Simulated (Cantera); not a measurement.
# Adiabatic ignition

An adiabatic, constant-pressure homogeneous reactor starts with CH4 : O2 : N2 = 1 : 4.65 : 26 (molar parts), equivalence ratio 0.43, at 1500 K and 500000 Pa.

Model: GRI-Mech 3.0 (53 species, 325 reactions), integrated in Cantera.

| t (s) | T (K) | x CH4 | x O2 | x CO2 | x H2O2 | x CH2CO | x OH | x O |
|---|---|---|---|---|---|---|---|---|
| 3.00e-6 | 1500 | 0.0316 | 0.147 | 1.76e-12 | 2.62e-9 | <1e-12 | 9.94e-9 | 5.54e-9 |
| 7.98e-6 | 1500 | 0.0316 | 0.147 | 2.53e-11 | 9.83e-9 | <1e-12 | 1.91e-8 | 9.12e-9 |
| 2.12e-5 | 1500 | 0.0316 | 0.147 | 5.56e-10 | 2.77e-8 | <1e-12 | 5.23e-8 | 2.22e-8 |
| 5.64e-5 | 1500 | 0.0315 | 0.147 | 2.34e-8 | 6.10e-8 | 6.52e-11 | 2.19e-7 | 8.96e-8 |
| 0.000150 | 1502 | 0.0311 | 0.147 | 1.44e-6 | 2.16e-7 | 5.94e-8 | 1.22e-6 | 4.66e-7 |
| 0.000399 | 2142 | <1e-12 | 0.0831 | 0.0300 | 1.91e-7 | <1e-12 | 0.00344 | 0.00110 |
| 0.00106 | 2167 | <1e-12 | 0.0832 | 0.0313 | 1.24e-7 | <1e-12 | 0.00182 | 0.000284 |
| 0.00282 | 2167 | <1e-12 | 0.0832 | 0.0313 | 1.24e-7 | <1e-12 | 0.00182 | 0.000283 |
| 0.00751 | 2166 | <1e-12 | 0.0831 | 0.0313 | 1.24e-7 | <1e-12 | 0.00182 | 0.000282 |
| 0.0200 | 2165 | <1e-12 | 0.0828 | 0.0313 | 1.23e-7 | <1e-12 | 0.00181 | 0.000280 |
| 0.0531 | 2163 | <1e-12 | 0.0823 | 0.0313 | 1.22e-7 | <1e-12 | 0.00179 | 0.000275 |
| 0.141 | 2158 | <1e-12 | 0.0812 | 0.0314 | 1.20e-7 | <1e-12 | 0.00175 | 0.000264 |
| 0.376 | 2153 | <1e-12 | 0.0801 | 0.0314 | 1.17e-7 | <1e-12 | 0.00170 | 0.000253 |
| 1.00 | 2151 | <1e-12 | 0.0797 | 0.0314 | 1.16e-7 | <1e-12 | 0.00169 | 0.000250 |
x: mole fraction; the columns are a selection and need not sum to one.

| Property | Result |
|---|---|
| time of steepest temperature rise | 0.341 ms |
| temperature at 1.00 s | 2151 K |
| equilibrium temperature | 2151 K |
| x(CH4) at 1.00 s | <1e-12 (gas-phase equilibrium <1e-12) |
| x(O2) at 1.00 s | 0.0797 (gas-phase equilibrium 0.0797) |
| x(CO2) at 1.00 s | 0.0314 (gas-phase equilibrium 0.0314) |
